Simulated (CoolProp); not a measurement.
A single-stage vapour-compression cycle with the fluid: evaporating at 324.15 K (dew point), condensing at 347.15 K (bubble point), superheat 0 K, subcooling 0 K, compressor efficiency 0.75, no pressure losses. The same conditions are run with several fluids, on thermodynamics alone (safety and materials aside).

Values from CoolProp's reference Helmholtz-energy equation of state of each fluid (R22: Kamei 1995; water: Wagner 2002; R245fa: Akasaka 2015; cis-2-butene: Lemmon 2005; c-C4F8 (RC318): Platzer 1990; acetone: Lemmon 2006). The equations of Platzer and Polt are older, rougher fits.

```json
[
 {"fluid": "R22", "cooling COP": "7.93", "pressure ratio": "1.64", "discharge temperature (K)": "359.1", "refrigerating effect (kJ/kg)": "118", "volumetric capacity (kJ/m³)": "10400"},
 {"fluid": "water", "cooling COP": "9.63", "pressure ratio": "2.85", "discharge temperature (K)": "448.4", "refrigerating effect (kJ/kg)": "2280", "volumetric capacity (kJ/m³)": "199"},
 {"fluid": "R245fa", "cooling COP": "9.23", "pressure ratio": "1.91", "discharge temperature (K)": "347.1", "refrigerating effect (kJ/kg)": "143", "volumetric capacity (kJ/m³)": "2800"},
 {"fluid": "cis-2-butene", "cooling COP": "9.40", "pressure ratio": "1.77", "discharge temperature (K)": "350.6", "refrigerating effect (kJ/kg)": "306", "volumetric capacity (kJ/m³)": "3290"},
 {"fluid": "c-C4F8 (RC318)", "cooling COP": "8.00", "pressure ratio": "1.76", "discharge temperature (K)": "347.2", "refrigerating effect (kJ/kg)": "63.0", "volumetric capacity (kJ/m³)": "3770"},
 {"fluid": "acetone", "cooling COP": "9.93", "pressure ratio": "2.12", "discharge temperature (K)": "359.1", "refrigerating effect (kJ/kg)": "455", "volumetric capacity (kJ/m³)": "874"}
]
```

The compression ends wet for: R245fa; c-C4F8 (RC318).
